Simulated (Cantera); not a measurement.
Source: NASA polynomial tables (part measured, part estimated), evaluated in Cantera. Values are per mole of reaction as written; species without (g) are pure solids or liquids, kept so even where they would boil at 1 bar.

Problem. Between 623 and 998 K, where is each reaction favourable under standard conditions?
- N2O(g) + 3 HgO → 3 Hg(g) + 2 NO2(g)

Solution. 
- N2O(g) + 3 HgO → 3 Hg(g) + 2 NO2(g): ΔG° is 91 kJ at 623 K and -106 kJ at 998 K; it changes sign between 773 and 848 K. ΔH° is 405 kJ and ΔS° 511 J/K at 998 K.
